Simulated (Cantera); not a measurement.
An adiabatic, constant-pressure homogeneous reactor starts with CH₃OH : O₂ : N₂ = 1 : 1.58 : 5.94 (molar parts), equivalence ratio 0.95, at 1200 K and 24.7 atm. Integrator tolerance rtol = 1e-08.

Cantera simulation using GRI-Mech 3.0 (53 species, 325 reactions); the numbers are that mechanism's predictions, not measurements. GRI-Mech 3.0 was tuned for natural gas; its chemistry of methanol as a main component is partial and can be far from experiment. The pressure lies above the range GRI-Mech 3.0 was tuned for (to about 10 atm).

What does this change do: initial temperature 1200 to 1648 K?


```csv
quantity,before,after
time of steepest temperature rise,0.804 ms,4.68 µs
temperature at 0.700 s,2752 K,2976 K
equilibrium temperature,2752 K,2976 K
x(CH₃OH) at 0.700 s,<1e-12 (gas-phase equilibrium <1e-12),<1e-12 (gas-phase equilibrium <1e-12)
x(O₂) at 0.700 s,0.0144 (gas-phase equilibrium 0.0144),0.0194 (gas-phase equilibrium 0.0194)
x(CH₂O) at 0.700 s,1.18e-9 (gas-phase equilibrium 1.18e-9),3.82e-9 (gas-phase equilibrium 3.82e-9)
x(NO₂) at 0.700 s,7.48e-6 (gas-phase equilibrium 7.48e-6),1.13e-5 (gas-phase equilibrium 1.13e-5)
x(H₂O₂) at 0.700 s,1.43e-6 (gas-phase equilibrium 1.43e-6),2.25e-6 (gas-phase equilibrium 2.25e-6)
x(CH₃) at 0.700 s,<1e-12 (gas-phase equilibrium <1e-12),<1e-12 (gas-phase equilibrium <1e-12)
x(C₂H₂) at 0.700 s,<1e-12 (gas-phase equilibrium <1e-12),<1e-12 (gas-phase equilibrium <1e-12)
```

What does this change do: N2 5.94 to 15 parts?


```csv
quantity,before,after
time of steepest temperature rise,0.804 ms,1.05 ms
temperature at 0.700 s,2752 K,2165 K
equilibrium temperature,2752 K,2165 K
x(CH₃OH) at 0.700 s,<1e-12 (gas-phase equilibrium <1e-12),<1e-12 (gas-phase equilibrium <1e-12)
x(O₂) at 0.700 s,0.0144 (gas-phase equilibrium 0.0144),0.00397 (gas-phase equilibrium 0.00397)
x(CH₂O) at 0.700 s,1.18e-9 (gas-phase equilibrium 1.18e-9),2.65e-12 (gas-phase equilibrium 2.65e-12)
x(NO₂) at 0.700 s,7.48e-6 (gas-phase equilibrium 7.48e-6),1.51e-6 (gas-phase equilibrium 1.51e-6)
x(H₂O₂) at 0.700 s,1.43e-6 (gas-phase equilibrium 1.43e-6),1.07e-7 (gas-phase equilibrium 1.07e-7)
x(CH₃) at 0.700 s,<1e-12 (gas-phase equilibrium <1e-12),<1e-12 (gas-phase equilibrium <1e-12)
x(C₂H₂) at 0.700 s,<1e-12 (gas-phase equilibrium <1e-12),<1e-12 (gas-phase equilibrium <1e-12)
```
